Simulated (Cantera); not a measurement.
Source: NASA polynomial tables (part measured, part estimated), evaluated in Cantera. Values are per mole of reaction as written; species without (g) are pure solids or liquids, kept so even where they would boil at 1 bar.

Problem. Between 2350 and 2950 K, where is each reaction favourable under standard conditions?
- Ni₃S₂ ⇌ 2 Ni + NiS₂

Solution. 
- Ni₃S₂ ⇌ 2 Ni + NiS₂: ΔG° is 178 kJ at 2350 K and 208 kJ at 2950 K; it stays positive (K < 1). ΔH° is 52 kJ and ΔS° -53 J/K at 2950 K.
